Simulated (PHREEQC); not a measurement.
Predominance of Fe at 10 °C: total Fe 4e-05 mol/kgw, in an inert sodium salt; pH is set by adding NaOH or an inert acid, and the ionic strength runs from 0.10 to 0.50 mol/kgw over the map. No CO2 enters from the air. The second axis is log10 of total P in mol/kgw; Fe is present as Fe(3), under 0.21 atm of O2. The run lets Goethite, Strengite precipitate or redissolve, and no other solid.  Each point names the form that holds most of the Fe.

The numbers come from PHREEQC with the ion-association model, wateq4f.dat.

```
log total P | pH from 2 to 12 in steps of 0.83
  -1.2 | 3  2  2  2  1  1  1  1  1  1  1  1  1
 -1.62 | 3  2  2  1  1  1  1  1  1  1  1  1  1
 -2.03 | 2  2  2  1  1  1  1  1  1  1  1  1  1
 -2.45 | 2  2  1  1  1  1  1  1  1  1  1  1  1
 -2.87 | 2  2  1  1  1  1  1  1  1  1  1  1  1
 -3.28 | 2  1  1  1  1  1  1  1  1  1  1  1  1
  -3.7 | 3  1  1  1  1  1  1  1  1  1  1  1  1
 -4.12 | 1  1  1  1  1  1  1  1  1  1  1  1  1
 -4.53 | 1  1  1  1  1  1  1  1  1  1  1  1  1
 -4.95 | 1  1  1  1  1  1  1  1  1  1  1  1  1
 -5.37 | 1  1  1  1  1  1  1  1  1  1  1  1  1
 -5.78 | 1  1  1  1  1  1  1  1  1  1  1  1  1
  -6.2 | 1  1  1  1  1  1  1  1  1  1  1  1  1
```

Key: 1 = Goethite (solid), 2 = Strengite (solid), 3 = FeH2PO4+2.

Phases and species missing from the database can't appear, and slow reactions may keep a real system off this map. H3PO4, which wateq4f.dat lacks, is added to it with the constant of phreeqc.dat. At this temperature some constants are extrapolated from 25 °C, and those without enthalpy data are left unchanged.
